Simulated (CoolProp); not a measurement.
The fluid at 298.15 K and 2.13 MPa is throttled through a valve to 1.4 MPa with no heat exchange. The same conditions are run with several fluids, on thermodynamics alone (safety and materials aside).

Model: reference Helmholtz-energy equation of state of each fluid (R125: Lemmon 2005; R1234yf: Lemmon 2022; ethylbenzene: Zhou 2012; dimethyl ether: Wu 2011; R365MFC: Lemmon 2016), in CoolProp.

**Question.** Rank R125, R1234yf, ethylbenzene, dimethyl ether, R365MFC by temperature change (K), highest first.

**Answer.** ethylbenzene (+0.3), R365MFC (+0.2), dimethyl ether (+0.1), R1234yf (+0.0), R125 (-0.3)

```
fluid           final density (kg/m³)
--------------  ---------------------
R125                             1190
R1234yf                          1100
ethylbenzene                      863
dimethyl ether                    663
R365MFC                          1260
```
